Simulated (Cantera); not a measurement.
A Cantera script and what it prints.

```python
import numpy as np
import cantera as ct

gas_names = """
    C CN CO CO2 C2 CCN CNC C2N2 C2O C3 C3O2 C4 C4N2 C5 N NCO NO NO2 NO3 N2 N2O O O2 O3 Si SiC SiC2 SiN
    SiO SiO2 Si2 Si2C Si2N Si3
""".split()
cond_names = """
    C(gr) Si(cr) Si(L) SiC(b) SiO2(Lqz) SiO2(hqz) SiO2(L) Si2N2O(s) Si3N4(a)
""".split()


# ... load() reads the species with a 1 bar reference pressure and builds the phases ...
atoms = {
    'Si': {'Si': 1},
    'CO2': {'C': 1, 'O': 2},
    'N2': {'N': 2},
}
top_T = {'C(gr)': 4500, 'SiC(b)': 3050, 'Si2N2O(s)': 2100, 'Si3N4(a)': 2400}  # K; cautious upper limits of use, not melting points


# ... equilibrate(T, P, feed) seeds the gas with the atoms and calls Mixture.equilibrate('TP', solver="vcs", rtol=1e-11, max_steps=5000) ...
results = []
feed = {'Si': 1, 'CO2': 3.6, 'N2': 2.1}  # mol
for P in [0.1, 0.5, 2.5, 13, 63, 320, 1600, 7900, 40000, 200000, 1000000]:
    for T in [1300, 1350, 1400, 1450, 1500, 1550, 1600, 1650, 1700, 1750, 1800, 1850, 1900]:
        mix = equilibrate(T, P, feed)
        results.append((T, P, feed, dict(zip(mix.species_names, mix.species_moles))))

for T, P, feed, n in results:
    print(f"{T:7g} {P:10.4g}  " + (" + ".join(c for c in cond_names if n.get(c, 0) > 1e-12) or "gas only"))
```

Output:

```
   1300        0.1  SiO2(hqz)
   1350        0.1  SiO2(hqz)
   1400        0.1  SiO2(hqz)
   1450        0.1  SiO2(hqz)
   1500        0.1  SiO2(hqz)
   1550        0.1  SiO2(hqz)
   1600        0.1  SiO2(hqz)
   1650        0.1  SiO2(hqz)
   1700        0.1  SiO2(L)
   1750        0.1  gas only
   1800        0.1  gas only
   1850        0.1  gas only
   1900        0.1  gas only
   1300        0.5  SiO2(hqz)
   1350        0.5  SiO2(hqz)
   1400        0.5  SiO2(hqz)
   1450        0.5  SiO2(hqz)
   1500        0.5  SiO2(hqz)
   1550        0.5  SiO2(hqz)
   1600        0.5  SiO2(hqz)
   1650        0.5  SiO2(hqz)
   1700        0.5  SiO2(L)
   1750        0.5  SiO2(L)
   1800        0.5  SiO2(L)
   1850        0.5  gas only
   1900        0.5  gas only
   1300        2.5  SiO2(hqz)
   1350        2.5  SiO2(hqz)
   1400        2.5  SiO2(hqz)
   1450        2.5  SiO2(hqz)
   1500        2.5  SiO2(hqz)
   1550        2.5  SiO2(hqz)
   1600        2.5  SiO2(hqz)
   1650        2.5  SiO2(hqz)
   1700        2.5  SiO2(L)
   1750        2.5  SiO2(L)
   1800        2.5  SiO2(L)
   1850        2.5  SiO2(L)
   1900        2.5  SiO2(L)
   1300         13  SiO2(hqz)
   1350         13  SiO2(hqz)
   1400         13  SiO2(hqz)
   1450         13  SiO2(hqz)
   1500         13  SiO2(hqz)
   1550         13  SiO2(hqz)
   1600         13  SiO2(hqz)
   1650         13  SiO2(hqz)
   1700         13  SiO2(L)
   1750         13  SiO2(L)
   1800         13  SiO2(L)
   1850         13  SiO2(L)
   1900         13  SiO2(L)
   1300         63  SiO2(hqz)
   1350         63  SiO2(hqz)
   1400         63  SiO2(hqz)
   1450         63  SiO2(hqz)
   1500         63  SiO2(hqz)
   1550         63  SiO2(hqz)
   1600         63  SiO2(hqz)
   1650         63  SiO2(hqz)
   1700         63  SiO2(L)
   1750         63  SiO2(L)
   1800         63  SiO2(L)
   1850         63  SiO2(L)
   1900         63  SiO2(L)
   1300        320  SiO2(hqz)
   1350        320  SiO2(hqz)
   1400        320  SiO2(hqz)
   1450        320  SiO2(hqz)
   1500        320  SiO2(hqz)
   1550        320  SiO2(hqz)
   1600        320  SiO2(hqz)
   1650        320  SiO2(hqz)
   1700        320  SiO2(L)
   1750        320  SiO2(L)
   1800        320  SiO2(L)
   1850        320  SiO2(L)
   1900        320  SiO2(L)
   1300       1600  SiO2(hqz)
   1350       1600  SiO2(hqz)
   1400       1600  SiO2(hqz)
   1450       1600  SiO2(hqz)
   1500       1600  SiO2(hqz)
   1550       1600  SiO2(hqz)
   1600       1600  SiO2(hqz)
   1650       1600  SiO2(hqz)
   1700       1600  SiO2(L)
   1750       1600  SiO2(L)
   1800       1600  SiO2(L)
   1850       1600  SiO2(L)
   1900       1600  SiO2(L)
   1300       7900  SiO2(hqz)
   1350       7900  SiO2(hqz)
   1400       7900  SiO2(hqz)
   1450       7900  SiO2(hqz)
   1500       7900  SiO2(hqz)
   1550       7900  SiO2(hqz)
   1600       7900  SiO2(hqz)
   1650       7900  SiO2(hqz)
   1700       7900  SiO2(L)
   1750       7900  SiO2(L)
   1800       7900  SiO2(L)
   1850       7900  SiO2(L)
   1900       7900  SiO2(L)
   1300      4e+04  SiO2(hqz)
   1350      4e+04  SiO2(hqz)
   1400      4e+04  SiO2(hqz)
   1450      4e+04  SiO2(hqz)
   1500      4e+04  SiO2(hqz)
   1550      4e+04  SiO2(hqz)
   1600      4e+04  SiO2(hqz)
   1650      4e+04  SiO2(hqz)
   1700      4e+04  SiO2(L)
   1750      4e+04  SiO2(L)
   1800      4e+04  SiO2(L)
   1850      4e+04  SiO2(L)
   1900      4e+04  SiO2(L)
   1300      2e+05  SiO2(hqz)
   1350      2e+05  SiO2(hqz)
   1400      2e+05  SiO2(hqz)
   1450      2e+05  SiO2(hqz)
   1500      2e+05  SiO2(hqz)
   1550      2e+05  SiO2(hqz)
   1600      2e+05  SiO2(hqz)
   1650      2e+05  SiO2(hqz)
   1700      2e+05  SiO2(L)
   1750      2e+05  SiO2(L)
   1800      2e+05  SiO2(L)
   1850      2e+05  SiO2(L)
   1900      2e+05  SiO2(L)
   1300      1e+06  SiO2(hqz)
   1350      1e+06  SiO2(hqz)
   1400      1e+06  SiO2(hqz)
   1450      1e+06  SiO2(hqz)
   1500      1e+06  SiO2(hqz)
   1550      1e+06  SiO2(hqz)
   1600      1e+06  SiO2(hqz)
   1650      1e+06  SiO2(hqz)
   1700      1e+06  SiO2(L)
   1750      1e+06  SiO2(L)
   1800      1e+06  SiO2(L)
   1850      1e+06  SiO2(L)
   1900      1e+06  SiO2(L)
```

Cantera equilibrium calculation (NASA polynomials, part measured and part estimated; ideal gas, pure solids and liquids). The tables hold silica as quartz up to 1696 K and as liquid above; real silica turns to tridymite and cristobalite and melts near 1996 K.
